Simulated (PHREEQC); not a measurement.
0.48 g of hydrous ferric oxide (600 m²/g; 0.2 weak and 0.005 strong sites per Fe, Dzombak-Morel constants, diffuse double layer) in 1 kg of water with 0.001 mol/kgw of an inert sodium salt, at 25 °C; the pH is set by adding NaOH or the inert anion's acid. Oxygen is held at 0.21 atm. No CO2 enters from the air. Precipitation was switched off in this run.

Base run: PHREEQC, ion-association model, wateq4f.dat. Each further column changes one thing. The table gives surface charge σ (C/m²).

```tsv
pH	base	background salt from 0.001 to 0.0001 mol/kgw	oxide from 0.48 to 2.4 g/kgw	0.00012 mol/kgw CuCl2 added
3	0.260	0.236	0.286	0.267
3.38	0.199	0.161	0.229	0.209
3.75	0.150	0.104	0.175	0.160
4.5	0.081	0.041	0.093	0.089
4.88	0.058	0.026	0.065	0.065
5.25	0.041	0.016	0.045	0.048
5.62	0.028	0.011	0.030	0.035
6.38	0.012	0.004	0.013	0.017
6.75	0.008	0.003	0.008	0.011
7.12	0.005	0.002	0.005	0.007
7.5	0.003	0.001	0.003	0.004
8.25	-0.001	0.000	-0.001	0.000
8.62	-0.002	-0.001	-0.002	-0.001
9	-0.004	-0.001	-0.004	-0.003
```

The oxide is taken as insoluble; below pH 4 it would dissolve. The database's constant for dissolved Cu(OH)2 is higher than later reviews accept.
